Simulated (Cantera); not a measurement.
Input: 1 mol CHF3, 0.98 mol H2, at 652 °C and 0.100 bar.

Cantera equilibrium calculation (NASA polynomials, part measured and part estimated; ideal gas, pure solids and liquids). Candidate condensed phases: C, C6H6, C7H8, C8H18; 95 gas species. Gases not in the tables: C2F6 and larger saturated fluorocarbons. Kinetics and transport are ignored.

Base state: HF 0.997, CF4 0.00337 (mole fractions); condensed: C(graphite).

What changes in the equilibrium state with this change: temperature from 652 °C to 3025 °C?


| species | before | after |
|---|---|---|
| HF | 0.997 | 0.702 |
| F | <1e-9 | 0.100 |
| H | <1e-9 | 0.0939 |
| C3 | <1e-9 | 0.0555 |
| CF | <1e-9 | 0.0202 |
| C | <1e-9 | 0.00666 |
| C2 | <1e-9 | 0.00598 |
| C2H | <1e-9 | 0.00323 |
| C5 | <1e-9 | 0.00231 |
| CF2 | <1e-9 | 0.00158 |
| C(graphite), mol | 0.990 | 0.169 |

What changes in the equilibrium state with this change: H2 from 0.98 to 0.19 mol?


| species | before | after |
|---|---|---|
| HF | 0.997 | 0.773 |
| CF4 | 0.00337 | 0.227 |
| C(graphite), mol | 0.990 | 0.595 |
